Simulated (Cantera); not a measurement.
**Thermodynamics of hydrogen reduction and annealing atmospheres, feed FeS + H2 + N2**

Input: 1 mol FeS, a varied amount of H2, 2.6 mol N2, at 0.100 bar.

Cantera equilibrium calculation (NASA polynomials, part measured and part estimated; ideal gas, pure solids and liquids). Candidate condensed phases: Fe, FeS, FeS2, S; 16 gas species. Metal and sulfide melt together well below either melting point, which pure phases cannot show. Mutual solubility and eutectic melting of coexisting phases are not modelled. FeS: taken at fixed stoichiometry. Equilibrium is a limit: real reactors are often held back by kinetics, nucleation or transport.

Stable condensed phases:

```
T in K \ n(H2) in mol
          130  320  520  720  920 1100 1300 1500 1700
   1898     A    A    A    A    B    B    B    B    B
   1848     A    A    A    A    A    A    A    A    A
   1798     A    A    A    A    A    A    A    A    A
   1748     A    A    A    A    A    A    A    A    A
   1698     A    A    A    A    A    A    A    A    A
   1648     A    A    A    A    A    A    A    A    A
   1598     A    A    A    A    A    A    A    A    A
   1548     A    A    A    A    A    A    A    A    A
   1498     A    A    A    A    A    A    A    A    A
   1448     A    A    A    A    A    A    A    A    A
   1398     A    A    A    A    A    A    A    A    A
   1348     A    A    A    A    A    A    A    A    A
   1298     C    A    A    A    A    A    A    A    A
```

A: Fe; B: gas only; C: Fe + FeS.
